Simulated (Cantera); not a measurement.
Feed: 1 mol CF4, 0.028 mol F2, held at 3375 K and 0.340 bar.

Cantera equilibrium calculation (NASA polynomials, part measured and part estimated; ideal gas, pure solids and liquids). Candidate condensed phases: C; 13 gas species. Gases not in the tables: C2F6 and larger saturated fluorocarbons. Rates play no part.

Base state: F 0.740, CF2 0.138, CF 0.108, C3 0.00816, C 0.00226, C2 0.00140, CF3 0.00103, C5 0.000166 (mole fractions); condensed: gas only.

Problem. What changes in the equilibrium state with this change: CF4 replaced by C2F6?

Solution. 
```json
[
 {"species": "F", "before": "0.740", "after": "0.675"},
 {"species": "CF2", "before": "0.138", "after": "0.159"},
 {"species": "CF", "before": "0.108", "after": "0.136"},
 {"species": "C3", "before": "0.00816", "after": "0.0215"},
 {"species": "C5", "before": "0.000166", "after": "0.000834"},
 {"species": "C4", "before": "4.59e-5", "after": "0.000167"},
 {"species": "C2", "before": "0.00140", "after": "0.00267"},
 {"species": "C2F2", "before": "0.000127", "after": "0.000202"}
]
```
The feed counts by its element totals alone.
